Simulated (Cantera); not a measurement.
A closed system holds: 1 mol acetone, 0.053 mol NH3, held at 10.0 mbar.

Method: chemical equilibrium by Gibbs-energy minimisation in Cantera with the NASA 1993 tables (ideal gas, pure condensed phases). Candidate condensed phases: C, C6H6, C7H8, C8H18, H2O; 169 gas species. Ions and electrons are included (thermal ionisation). The feed counts by its element totals alone. Rates play no part. All values below are at 2727 °C.

Base state: H 0.624, CO 0.157, H2 0.156, C3 0.0312, C2H2 (acetylene) 0.00970, C2H 0.00667, C 0.00507, HCN 0.00317 (mole fractions); condensed: C(graphite).

Q: What changes in the equilibrium state with this change: 0.89 mol O2 added?

A: 
```
species             before    after
----------------  --------  -------
H                    0.624    0.529
CO                   0.157    0.343
H2                   0.156    0.112
C3                  0.0312  0.00438
C5                0.000571  2.17e-5
C4H2              0.000252  1.32e-5
C4                0.000105  7.70e-6
C(graphite), mol      1.06        0
```
